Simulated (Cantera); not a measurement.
Source: NASA polynomial tables (part measured, part estimated), evaluated in Cantera. Values are per mole of reaction as written; species without (g) are pure solids or liquids, kept so even where they would boil at 1 bar.

CS2(g) + Ni3S2 ⇌ Ni3S4 + C

```
T (K)  ΔH° (kJ)  ΔS° (J/K)  ΔG° (kJ)  log10 K
-----  --------  ---------  --------  -------
300           ?          ?         ?        ?
423           ?          ?         ?        ?
473      -199.3     -173.3    -117.3    12.95
523      -198.2     -171.2    -108.7    10.85
573           ?          ?         ?        ?
```

Question: Some entries are withheld; supply them.

Answer: 
- 300, ΔH° (kJ): -201.7
- 300, ΔS° (J/K): -179.6
- 300, ΔG° (kJ): -147.8
- 300, log10 K: 25.74
- 423, ΔH° (kJ): -200.2
- 423, ΔS° (J/K): -175.3
- 423, ΔG° (kJ): -126.0
- 423, log10 K: 15.56
- 573, ΔH° (kJ): -196.9
- 573, ΔS° (J/K): -168.8
- 573, ΔG° (kJ): -100.2
- 573, log10 K: 9.13
